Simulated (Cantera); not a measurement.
A Cantera script and what it prints.

```python
import numpy as np
import cantera as ct

gas_names = """
    O2 CO2 CO
""".split()
cond_names = """
    TiC(s) TiC(L) TiO(a) TiO(b) TiO(L) Ti3O5(a) Ti3O5(b) Ti3O5(L) Ti2O3(a) Ti2O3(b) Ti2O3(L)
""".split()


def load(file, names, dense=False):
    # The tables refer to 1 bar. Condensed volumes are neglected.
    table = {s.name: s for s in ct.Species.list_from_file(file)}
    out = []
    for n in names:
        d = dict(table[n].input_data)
        d["thermo"] = dict(d["thermo"], **{"reference-pressure": 1e5})
        if dense:
            d["equation-of-state"] = {"model": "constant-volume", "density": "1e6 g/cm^3"}
        out.append(ct.Species.from_dict(d))
    return out


species = {s.name: s for s in load("nasa_gas.yaml", gas_names) + load("nasa_condensed.yaml", cond_names)}
# Each term lists the table entries of one substance; the one whose range holds T is used.
reactions = {
    '2 TiC + 3 O2(g) = 2 CO2(g) + 2 TiO':
        [(-2, ['TiC(s)', 'TiC(L)']), (-3, ['O2']), (2, ['CO2']), (2, ['TiO(a)', 'TiO(b)', 'TiO(L)'])],
    '5 Ti3O5 + TiC = CO(g) + 8 Ti2O3':
        [(-5, ['Ti3O5(a)', 'Ti3O5(b)', 'Ti3O5(L)']), (-1, ['TiC(s)', 'TiC(L)']), (1, ['CO']), (8, ['Ti2O3(a)', 'Ti2O3(b)', 'Ti2O3(L)'])],
}


def pick(names, T):
    return next(species[n] for n in names if species[n].thermo.min_temp <= T <= species[n].thermo.max_temp)


results = []
for label, terms in reactions.items():
    print(label)
    print("     T/K   dH/kJ  dS/(J/K)   dG/kJ   log10 K")
    for T in [300, 1700, 1800, 1900, 2000, 2100, 2200, 2300, 2400, 2500, 2600]:
        used = [(nu, pick(names, T)) for nu, names in terms]
        dH = sum(nu * s.thermo.h(T) for nu, s in used) / 1e6
        dS = sum(nu * s.thermo.s(T) for nu, s in used) / 1e3
        dG = dH - T * dS / 1e3
        logK = -dG * 1e6 / (ct.gas_constant * T * np.log(10))
        results.append((label, T, dH, dS, dG, logK, [s.name for _, s in used]))
        print(f"{T:8g} {dH:8.1f} {dS:8.1f} {dG:8.1f} {logK:8.2f}")
```

Output:

```
2 TiC + 3 O2(g) = 2 CO2(g) + 2 TiO
     T/K   dH/kJ  dS/(J/K)   dG/kJ   log10 K
     300  -1504.2   -166.7  -1454.1   253.18
    1700  -1469.5   -137.9  -1235.0    37.95
    1800  -1465.6   -135.7  -1221.3    35.44
    1900  -1461.5   -133.5  -1207.9    33.21
    2000  -1457.2   -131.3  -1194.6    31.20
    2100  -1370.9    -88.6  -1184.8    29.47
    2200  -1368.9    -87.7  -1175.9    27.92
    2300  -1367.2    -86.9  -1167.2    26.51
    2400  -1365.7    -86.3  -1158.5    25.21
    2500  -1364.4    -85.8  -1149.9    24.03
    2600  -1363.4    -85.4  -1141.4    22.93
5 Ti3O5 + TiC = CO(g) + 8 Ti2O3
     T/K   dH/kJ  dS/(J/K)   dG/kJ   log10 K
     300    203.0    146.9    158.9   -27.67
    1700    245.8    147.0     -4.1     0.13
    1800    242.0    144.8    -18.7     0.54
    1900    236.0    141.6    -33.0     0.91
    2000    227.8    137.4    -47.0     1.23
    2100   -641.5   -286.6    -39.5     0.98
    2200    184.2    103.8    -44.2     1.05
    2300    173.3     99.0    -54.4     1.24
    2400    162.4     94.3    -64.0     1.39
    2500    151.3     89.8    -73.3     1.53
    2600    140.2     85.4    -82.0     1.65
```

Standard-state values (1 bar) from the NASA 1993 polynomials, evaluated with Cantera. TiC, TiO: taken at fixed stoichiometry. Condensed species are held in their standard states even where they would react or evaporate.
